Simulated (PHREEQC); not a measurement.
Part of a PHREEQC output (ion-association model, wateq4f.dat) (species under 1e-09 mol/kgw left out):

```
Initial solution 1.

-----------------------------Solution composition------------------------------

	Elements           Molality       Moles

	F                 1.500e-04   1.500e-04
	K                 2.100e-03   2.100e-03
	N(-3)             7.500e-05   7.500e-05
	P                 2.100e-03   2.100e-03

----------------------------Description of solution----------------------------

                                       pH  =   4.296      Charge balance
                                       pe  =   4.000
                        Activity of water  =   1.000
                 Ionic strength (mol/kgw)  =   2.231e-03
                       Mass of water (kg)  =   1.000e+00
                 Total alkalinity (eq/kg)  =  -7.500e-05
                       Temperature (°C)  =  25.00
                  Electrical balance (eq)  =   1.569e-11
 Percent error, 100*(Cat-|An|)/(Cat+|An|)  =   0.00
                               Iterations  =   8
                                  Total H  = 1.110170e+02
                                  Total O  = 5.551462e+01

----------------------------Distribution of species----------------------------

                                               Log       Log       Log    mole V
   Species          Molality    Activity  Molality  Activity     Gamma  cm³/mol

   H+              5.317e-05   5.064e-05    -4.274    -4.296    -0.021      0.00
   H2O             5.551e+01   9.999e-01     1.744    -0.000     0.000     18.07
F             1.500e-04
   F-              1.399e-04   1.327e-04    -3.854    -3.877    -0.023     (0)
   HF              1.008e-05   1.008e-05    -4.997    -4.996     0.000     (0)
   HF2-            5.412e-09   5.135e-09    -8.267    -8.289    -0.023     (0)
K             2.100e-03
   K+              2.100e-03   1.993e-03    -2.678    -2.701    -0.023     (0)
   KHPO4-          9.918e-09   9.423e-09    -8.004    -8.026    -0.022     (0)
N(-3)         7.500e-05
   NH4+            7.500e-05   7.119e-05    -4.125    -4.148    -0.023     (0)
P             2.100e-03
   H2PO4-          2.082e-03   1.978e-03    -2.681    -2.704    -0.022     (0)
   H3PO4           1.474e-05   1.475e-05    -4.831    -4.831     0.000     (0)
   HPO4-2          2.980e-06   2.426e-06    -5.526    -5.615    -0.089     (0)
   KHPO4-          9.918e-09   9.423e-09    -8.004    -8.026    -0.022     (0)

------------------------------Saturation indices-------------------------------

  Phase               SI** log IAP   log K(298 K,   1 atm)

  H2(g)           -16.59    -19.74   -3.15  H2
  H2O(g)           -1.51     -0.00    1.51  H2O
  NH3(g)          -10.87     -9.10    1.77  NH3
  O2(g)           -50.01    -52.90   -2.89  O2

**For a gas, SI = log10(fugacity). Fugacity = pressure * phi / 1 atm.
  For ideal gases, phi = 1.
```

What share of the F does its main species hold, and what mean charge does dissolved F carry?

F- holds 93 % of the F; over all its species the charge per F is -0.93.

No solid was allowed to form. H3PO4, which wateq4f.dat lacks, is added to it with the constant of phreeqc.dat. Rows of some solids may be left out of the saturation table. The pe isn't typed and stays at its default of 4, so the indices of metals, sulfur and redox gases mean little.
